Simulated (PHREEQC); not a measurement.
1 g of hydrous ferric oxide (600 m²/g; 0.2 weak and 0.005 strong sites per Fe, Dzombak-Morel constants, diffuse double layer) in 1 kg of water with 0.3 mol/kgw of an inert sodium salt and 0.14 mmol/kgw NaAsO2, at 25 °C; the pH is set by adding NaOH or the inert anion's acid. No oxygen is let in. CO2 from the air is kept out. Nothing may precipitate in this run.

The numbers come from PHREEQC with the ion-association model, wateq4f.dat.

```tsv
pH	As sorbed (%)	surface charge σ (C/m²)	surface potential ψ (mV)
3	78.4	0.351	123
3.38	89.3	0.345	122
3.75	…	…	121
4.12	97.5	0.325	119
4.88	99.2	0.271	110
5.25	99.5	0.231	102
5.62	…	0.190	93
6	99.7	0.150	81
6.38	99.7	…	69
6.75	99.7	0.083	…
7.12	99.8	0.057	…
7.88	99.8	…	10
8.25	99.7	-0.007	-6
8.62	99.7	…	-21
9	99.5	-0.050	-37
```

Question: Some entries are withheld; supply them.

Answer: 
- 3.75, As sorbed (%): 94.9
- 3.75, surface charge σ (C/m²): 0.338
- 5.62, As sorbed (%): 99.6
- 6.38, surface charge σ (C/m²): 0.114
- 6.75, surface potential ψ (mV): 55
- 7.12, surface potential ψ (mV): 41
- 7.88, surface charge σ (C/m²): 0.012
- 8.62, surface charge σ (C/m²): -0.028

Species that the database lacks are ignored. The oxide is taken as insoluble; below pH 4 it would dissolve.
